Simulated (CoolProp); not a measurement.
A single-stage vapour-compression cycle with the fluid: evaporating at 194.15 K (dew point), condensing at 252.15 K (bubble point), superheat 8 K, subcooling 8 K, compressor efficiency 0.9, no pressure losses. The same conditions are run with several fluids, on thermodynamics alone (safety and materials aside).

Values from CoolProp's reference Helmholtz-energy equation of state of each fluid (carbonyl sulfide: Lemmon 2006; CHF3 (R23): Penoncello 2003; ethylene: Smukala 2000; R115: Lemmon 2016; CH2F2 (R32): Tillner-Roth 1997; propylene: Lemmon 2013).

```csv
fluid,cooling COP,pressure ratio,discharge temperature (K),refrigerating effect (kJ/kg),volumetric capacity (kJ/m³)
carbonyl sulfide,2.38,15.5,374.7,273,209
CHF3 (R23),2.29,11.2,325.6,176,920
ethylene,2.17,6.93,322.2,318,2030
R115,2.45,19.3,270.0,98.2,101
CH2F2 (R32),2.31,19.5,382.1,336,211
propylene,2.49,15.8,314.0,372,175
```
